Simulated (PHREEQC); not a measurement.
PHREEQC input (ion-association model, wateq4f.dat):

```
SOLUTION 1
  temp 48
  units mmol/kgw
  pH 7 charge
  C(4) 1
  B 6.4
  Na 3.2
  Cl 16
  Li 16
END
```

Output (species under 1e-10 mol/kgw left out):

```
Initial solution 1.

-----------------------------Solution composition------------------------------

	Elements           Molality       Moles

	B                 6.400e-03   6.400e-03
	C(4)              1.000e-03   1.000e-03
	Cl                1.600e-02   1.600e-02
	Li                1.600e-02   1.600e-02
	Na                3.200e-03   3.200e-03

----------------------------Description of solution----------------------------

                                       pH  =   8.699      Charge balance
                                       pe  =   4.000
                        Activity of water  =   0.999
                 Ionic strength (mol/kgw)  =   1.924e-02
                       Mass of water (kg)  =   1.000e+00
                 Total alkalinity (eq/kg)  =   3.200e-03
                       Total CO2 (mol/kg)  =   1.000e-03
                       Temperature (°C)  =  48.00
                  Electrical balance (eq)  =  -1.744e-13
 Percent error, 100*(Cat-|An|)/(Cat+|An|)  =  -0.00
                               Iterations  =   5
                                  Total H  = 1.110305e+02
                                  Total O  = 5.552844e+01

----------------------------Distribution of species----------------------------

                                               Log       Log       Log    mole V
   Species          Molality    Activity  Molality  Activity     Gamma  cm³/mol

   OH-             2.726e-05   2.355e-05    -4.564    -4.628    -0.064     (0)
   H+              2.256e-09   2.000e-09    -8.647    -8.699    -0.052      0.00
   H2O             5.551e+01   9.993e-01     1.744    -0.000     0.000     18.22
B             6.400e-03
   H3BO3           4.275e-03   4.294e-03    -2.369    -2.367     0.002     (0)
   H2BO3-          2.125e-03   1.824e-03    -2.673    -2.739    -0.066     (0)
C(4)          1.000e-03
   HCO3-           9.442e-04   8.240e-04    -3.025    -3.084    -0.059     (0)
   CO3-2           4.665e-05   2.706e-05    -4.331    -4.568    -0.237     (0)
   NaCO3-          4.706e-06   4.107e-06    -5.327    -5.386    -0.059     (0)
   CO2             3.178e-06   3.192e-06    -5.498    -5.496     0.002     (0)
   NaHCO3          1.281e-06   1.286e-06    -5.893    -5.891     0.002     (0)
Cl            1.600e-02
   Cl-             1.600e-02   1.383e-02    -1.796    -1.859    -0.063     (0)
Li            1.600e-02
   Li+             1.600e-02   1.400e-02    -1.796    -1.854    -0.058     (0)
Na            3.200e-03
   Na+             3.194e-03   2.776e-03    -2.496    -2.557    -0.061     (0)
   NaCO3-          4.706e-06   4.107e-06    -5.327    -5.386    -0.059     (0)
   NaHCO3          1.281e-06   1.286e-06    -5.893    -5.891     0.002     (0)

------------------------------Saturation indices-------------------------------

  Phase               SI** log IAP   log K(321 K,   1 atm)

  CO2(g)           -3.80     -5.50   -1.69  CO2
  H2(g)           -25.40    -28.64   -3.24  H2
  H2O(g)           -0.96     -0.00    0.96  H2O
  Halite           -6.05     -4.42    1.63  NaCl
  Nahcolite        -5.29     -5.64   -0.35  NaHCO3
  Natron           -9.20     -9.68   -0.48  Na2CO3:10H2O
  O2(g)           -25.19    -28.21   -3.02  O2
  Thermonatrite    -9.66     -9.68   -0.02  Na2CO3:H2O
  Trona           -13.58    -15.32   -1.74  NaHCO3:Na2CO3:2H2O

**For a gas, SI = log10(fugacity). Fugacity = pressure * phi / 1 atm.
  For ideal gases, phi = 1.
```

No solid was allowed to form. At this temperature some constants are extrapolated from 25 °C, and those without enthalpy data are left unchanged. Rows of some solids may be left out of the saturation table. The pe isn't typed and stays at its default of 4, so the indices of metals, sulfur and redox gases mean little. Solids whose constants lack an enthalpy keep their 25 °C log K in the table.
